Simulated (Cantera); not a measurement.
A Cantera script and what it prints.

```python
import numpy as np
import cantera as ct

gas_names = """
    O2
""".split()
cond_names = """
    Nb(cr) Nb(L) Nb2O5(s) Nb2O5(L) Fe(a) Fe(c) Fe(d) Fe(L) Fe2O3(s) Cu(cr) Cu(L) CuO(s) Ti(a) Ti(b)
    Ti(L) TiO(a) TiO(b) TiO(L) V(cr) V(L) V2O4(I) V2O4(II) V2O4(L)
""".split()


# ... load() reads the species with a 1 bar reference pressure and builds the phases ...
species = {s.name: s for s in load("nasa_gas.yaml", gas_names) + load("nasa_condensed.yaml", cond_names)}
# Each term lists the table entries of one substance; the one whose range holds T is used.
reactions = {
    '0.8 Nb + O2(g) = 0.4 Nb2O5':
        [(-0.8, ['Nb(cr)', 'Nb(L)']), (-1, ['O2']), (0.4, ['Nb2O5(s)', 'Nb2O5(L)'])],
    '1.333 Fe + O2(g) = 0.6667 Fe2O3':
        [(-1.3333333333333333, ['Fe(a)', 'Fe(c)', 'Fe(d)', 'Fe(L)']), (-1, ['O2']), (0.6666666666666666, ['Fe2O3(s)'])],
    '2 Cu + O2(g) = 2 CuO':
        [(-2, ['Cu(cr)', 'Cu(L)']), (-1, ['O2']), (2, ['CuO(s)'])],
    '2 Ti + O2(g) = 2 TiO':
        [(-2, ['Ti(a)', 'Ti(b)', 'Ti(L)']), (-1, ['O2']), (2, ['TiO(a)', 'TiO(b)', 'TiO(L)'])],
    'V + O2(g) = 0.5 V2O4':
        [(-1, ['V(cr)', 'V(L)']), (-1, ['O2']), (0.5, ['V2O4(I)', 'V2O4(II)', 'V2O4(L)'])],
}


def pick(names, T):
    return next(species[n] for n in names if species[n].thermo.min_temp <= T <= species[n].thermo.max_temp)


results = []
for label, terms in reactions.items():
    print(label)
    print("     T/K   dH/kJ  dS/(J/K)   dG/kJ   log10 K")
    for T in [300, 1148, 1173, 1198, 1223, 1248, 1273, 1298]:
        used = [(nu, pick(names, T)) for nu, names in terms]
        dH = sum(nu * s.thermo.h(T) for nu, s in used) / 1e6
        dS = sum(nu * s.thermo.s(T) for nu, s in used) / 1e3
        dG = dH - T * dS / 1e3
        logK = -dG * 1e6 / (ct.gas_constant * T * np.log(10))
        results.append((label, T, dH, dS, dG, logK, [s.name for _, s in used]))
        print(f"{T:8g} {dH:8.1f} {dS:8.1f} {dG:8.1f} {logK:8.2f}")
```

It prints:

```
0.8 Nb + O2(g) = 0.4 Nb2O5
     T/K   dH/kJ  dS/(J/K)   dG/kJ   log10 K
     300   -759.8   -179.3   -706.0   122.92
    1148   -750.4   -165.8   -560.1    25.48
    1173   -750.1   -165.5   -556.0    24.76
    1198   -749.8   -165.2   -551.8    24.06
    1223   -749.5   -165.0   -547.7    23.39
    1248   -749.1   -164.7   -543.6    22.75
    1273   -748.8   -164.4   -539.5    22.14
    1298   -748.5   -164.2   -535.4    21.54
1.333 Fe + O2(g) = 0.6667 Fe2O3
     T/K   dH/kJ  dS/(J/K)   dG/kJ   log10 K
     300   -550.2   -183.3   -495.2    86.22
    1148   -540.0   -165.5   -350.1    15.93
    1173   -539.8   -165.2   -345.9    15.40
    1198   -540.7   -166.0   -341.8    14.90
    1223   -540.3   -165.7   -337.6    14.42
    1248   -539.9   -165.4   -333.5    13.96
    1273   -539.6   -165.1   -329.4    13.51
    1298   -539.3   -164.9   -325.2    13.09
2 Cu + O2(g) = 2 CuO
     T/K   dH/kJ  dS/(J/K)   dG/kJ   log10 K
     300   -312.1   -186.2   -256.3    44.62
    1148   -298.2   -165.7   -108.1     4.92
    1173   -297.8   -165.3   -103.9     4.63
    1198   -297.4   -164.9    -99.8     4.35
    1223   -296.9   -164.6    -95.7     4.09
    1248   -296.5   -164.2    -91.6     3.83
    1273   -296.1   -163.9    -87.5     3.59
    1298   -295.7   -163.6    -83.4     3.36
2 Ti + O2(g) = 2 TiO
     T/K   dH/kJ  dS/(J/K)   dG/kJ   log10 K
     300  -1085.3   -197.0  -1026.2   178.68
    1148  -1074.9   -182.4   -865.6    39.38
    1173  -1082.0   -188.5   -860.9    38.34
    1198  -1081.2   -187.8   -856.2    37.33
    1223  -1080.3   -187.1   -851.5    36.37
    1248  -1079.5   -186.4   -846.9    35.44
    1273  -1070.3   -179.1   -842.3    34.56
    1298  -1069.5   -178.5   -837.8    33.71
V + O2(g) = 0.5 V2O4
     T/K   dH/kJ  dS/(J/K)   dG/kJ   log10 K
     300   -713.6   -182.3   -658.9   114.72
    1148   -697.3   -151.6   -523.2    23.81
    1173   -696.9   -151.3   -519.4    23.13
    1198   -696.5   -150.9   -515.7    22.48
    1223   -696.1   -150.6   -511.9    21.86
    1248   -695.7   -150.3   -508.1    21.27
    1273   -695.4   -150.0   -504.4    20.70
    1298   -695.0   -149.7   -500.6    20.15
```

Cantera with NASA thermochemical tables; ideal gases at 1 bar, condensed phases pure. TiO: taken at fixed stoichiometry. Condensed species are held in their standard states even where they would react or evaporate.
